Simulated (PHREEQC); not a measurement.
Solution (88 °C): 0.0012 mol HF, 0.0012 mol (CH3)4NF, 7.4e-05 mol (NH4)2SiF6 and 0.00038 mol H3PO4 per kg of water. Closed to the air; pH follows from the charge balance.

Equilibrium calculation in PHREEQC: ion-association model, phreeqc.dat.

Question: Give the saturation index SI = log(IAP/K) of Quartz (SiO2), SiO2(a) (SiO2), Chalcedony (SiO2), before anything precipitates. Which could form?

Answer: Quartz -0.92; SiO2(a) -1.85; Chalcedony -1.18. All of them are undersaturated. (pH 3.60.)

(CH3)4N+ isn't in the database: it is added as a free cation with an ion size of 4 Å. Away from 25 °C the constants follow the database's enthalpies or fits; those with neither stay at their 25 °C values. SiF6-2 is the database's only silicon fluoride.
